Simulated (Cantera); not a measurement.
Input: 1 mol TEOS, a varied amount of N2O, 30 mol N2, at 0.00110 bar.

Cantera equilibrium calculation (NASA polynomials, part measured and part estimated; ideal gas, pure solids and liquids). Candidate condensed phases: C, C6H6, C7H8, C8H18, H2O, Si, SiC, SiO2, Si2N2O, Si3N4; 151 gas species. The feed counts by its element totals alone. Mutual solubility and eutectic melting of coexisting phases are not modelled. The tables hold silica as quartz up to 1696 K and as liquid above; real silica turns to tridymite and cristobalite and melts near 1996 K. The numbers say what is thermodynamically allowed, not how fast it happens.

Q: What condenses at these points (T in K, n(N2O) in mol): (1098, 5.9); (1498, 32); (1198, 7.8); (1498, 18); (598, 5.9); (1198, 18)?

A: 
```
T (K)  n(N2O) in mol  condensed phases  Si condensed (%)
-----  -------------  ----------------  ----------------
1098             5.9     SiO2 + Si2N2O             100.0
1498              32              SiO2             100.0
1198             7.8              SiO2             100.0
1498              18              SiO2             100.0
598              5.9          C + SiO2             100.0
1198              18              SiO2             100.0
```
